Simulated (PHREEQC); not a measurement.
PHREEQC input (Pitzer model, pitzer.dat):

```
SOLUTION 1
  temp 34
  units mol/kgw
  pH 7 charge
  Br 2
  Na 3.259
  C(4) 0.059
  Cl 1.2
END
```

Output (species under 1e-08 mol/kgw left out):

```
Initial solution 1.

-----------------------------Solution composition------------------------------

	Elements           Molality       Moles

	Br                2.000e+00   2.000e+00
	C(4)              5.900e-02   5.900e-02
	Cl                1.200e+00   1.200e+00
	Na                3.259e+00   3.259e+00

----------------------------Description of solution----------------------------

                                       pH  =   7.376      Charge balance
                                       pe  =   4.000
    Specific Conductance (µS/cm,  34°C)  = 217578
                        Density (g/cm³)  =   1.17884
                               Volume (L)  =   1.08654
                        Activity of water  =   0.878
                 Ionic strength (mol/kgw)  =   3.260e+00
                       Mass of water (kg)  =   1.000e+00
                 Total alkalinity (eq/kg)  =   5.900e-02
                       Total CO2 (mol/kg)  =   5.900e-02
                       Temperature (°C)  =  34.00
                  Electrical balance (eq)  =   8.351e-14
 Percent error, 100*(Cat-|An|)/(Cat+|An|)  =   0.00
                               Iterations  =  15
                         Gamma iterations  =   5
                      Osmotic coefficient  =   1.10803
                         Density of water  =   0.99437
                                  Total H  = 1.110694e+02
                                  Total O  = 5.568222e+01

----------------------------Distribution of species----------------------------

                                                    MacInnes  MacInnes
                                MacInnes       Log       Log       Log    mole V
   Species          Molality    Activity  Molality  Activity     Gamma  cm³/mol

   OH-             1.107e-06   4.071e-07    -5.956    -6.390    -0.435      1.51
   H+              1.821e-08   4.207e-08    -7.740    -7.376     0.364      0.00
   H2O             5.551e+01   8.780e-01     1.744    -0.057     0.000     18.12
Br            2.000e+00
   Br-             2.000e+00   1.341e+00     0.301     0.127    -0.174     26.33
C(4)          5.900e-02
   HCO3-           5.701e-02   1.779e-02    -1.244    -1.750    -0.506     31.88
   CO2             9.960e-04   1.713e-03    -3.002    -2.766     0.235     34.87
   CO3-2           9.949e-04   2.274e-05    -3.002    -4.643    -1.641      5.09
Cl            1.200e+00
   Cl-             1.200e+00   6.948e-01     0.079    -0.158    -0.237     19.82
Na            3.259e+00
   Na+             3.259e+00   3.331e+00     0.513     0.523     0.009      0.79

------------------------------Saturation indices-------------------------------

  Phase               SI** log IAP   log K(307 K,   1 atm)

  CO2(g)           -1.20     -2.77   -1.57  CO2
  H2O(g)           -1.34     -0.06    1.28  H2O
  Halite           -1.23      0.36    1.60  NaCl
  Nahcolite        -0.75    -11.50  -10.74  NaHCO3
  Natron           -3.34     -4.16   -0.82  Na2CO3:10H2O
  Trona            -3.82    -15.21  -11.38  Na3H(CO3)2:2H2O

**For a gas, SI = log10(fugacity). Fugacity = pressure * phi / 1 atm.
  For ideal gases, phi = 1.
```

This is a speciation only: nothing precipitates in the calculation. In brines, pH and single-ion activities rest on the MacInnes convention. Rows of some solids may be left out of the saturation table. The pe isn't typed and stays at its default of 4, so the indices of metals, sulfur and redox gases mean little. Solids whose constants lack an enthalpy keep their 25 °C log K in the table.
